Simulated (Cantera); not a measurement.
Input: 1 mol SiC, 0.24 mol CO₂, 120 mol N₂, held at 1975 K.

Cantera equilibrium calculation (NASA polynomials, part measured and part estimated; ideal gas, pure solids and liquids). Candidate condensed phases: C, Si, SiC, SiO₂, Si₂N₂O, Si₃N₄; 34 gas species. Mutual solubility and eutectic melting of coexisting phases are not modelled. The tables' values for SiN are old estimates; treat these amounts as uncertain. Equilibrium is a limit: real reactors are often held back by kinetics, nucleation or transport.

log p: log10 of the partial pressure in bar; n: condensed amount in mol.

```csv
P (Pa),log p N₂,log p Si,log p CO,log p SiO,log p CN,log p SiC₂,n C(graphite),n SiC(s),n Si₃N₄(s)
0.100,-6.01,-8.10,-8.40,-12.77,-9.39,-9.53,0.632,0,0
0.600,-5.23,-7.32,-7.63,-11.21,-9.01,-8.76,0.667,0,0
3.60,-4.45,-6.55,-6.85,-9.66,-8.62,-7.98,0.678,0,0
22,…,…,…,…,…,…,0.650,…,0
130,-2.89,-5.63,-5.29,-7.02,-8.00,-7.39,0,0.755,0
770,-2.12,-5.17,-4.58,-5.39,-8.07,-7.85,0,0.821,0
4600,-1.34,-5.04,-3.85,-4.39,-7.82,-7.98,0,0.866,0
28000,-0.55,-5.01,-3.07,-3.56,-7.45,-8.01,0,0.877,0
170000,…,…,…,…,…,…,0,0.804,…
1000000,1.00,-5.77,-1.40,-3.43,-5.91,-7.24,0,0.764,0.0771
```

**Question.** Fill in the missing entries.

**Answer.** 
- 170000, log p N₂: 0.23
- 170000, log p Si: -5.26
- 170000, log p CO: -2.21
- 170000, log p SiO: -3.21
- 170000, log p CN: -6.81
- 170000, log p SiC₂: -7.76
- 170000, n Si₃N₄(s): 0.0505
- 22, log p N₂: -3.66
- 22, log p Si: -5.79
- 22, log p CO: -6.06
- 22, log p SiO: -8.12
- 22, log p CN: -8.22
- 22, log p SiC₂: -7.23
- 22, n SiC(s): 0.0233
